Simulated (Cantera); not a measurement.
Predominance diagram of Cu at 1075 K against the partial pressures of O2 and H2O (log10, bar). Standard-state values (1 bar) from the NASA 1993 polynomials, evaluated with Cantera. Candidates: Cu(s), CuO(s), Cu(OH)2(s), Cu2O(s). Only these pure phases compete in this equilibrium. 

```
log p(H2O) \ log p(O2)
        columns: -20, -19.1, -18.3, -17.4, -16.5, -15.7, -14.8, -13.9, -13, -12.2, -11.3, -10.4, -9.6, -8.7, -7.8, -7, -6.1, -5.2, -4.3, -3.5, -2.6, -1.7, -0.9, 0
      1  A A B B B B B B B B B B B C C C C C C C D D D D
   -1.3  B B B B B B B B B B B B B C C C C C C C D D D D
   -3.7  B B B B B B B B B B B B B C C C C C C C D D D D
     -6  B B B B B B B B B B B B B C C C C C C C D D D D
   -8.3  B B B B B B B B B B B B B C C C C C C C D D D D
  -10.7  B B B B B B B B B B B B B C C C C C C C D D D D
    -13  B B B B B B B B B B B B B C C C C C C C D D D D
  -15.3  B B B B B B B B B B B B B C C C C C C C D D D D
  -17.7  B B B B B B B B B B B B B C C C C C C C D D D D
    -20  B B B B B B B B B B B B B C C C C C C C D D D D
```

A: out of reach (another gas would pass 10 bar, or a non-metal would condense); B: Cu(s); C: Cu2O(s); D: CuO(s).
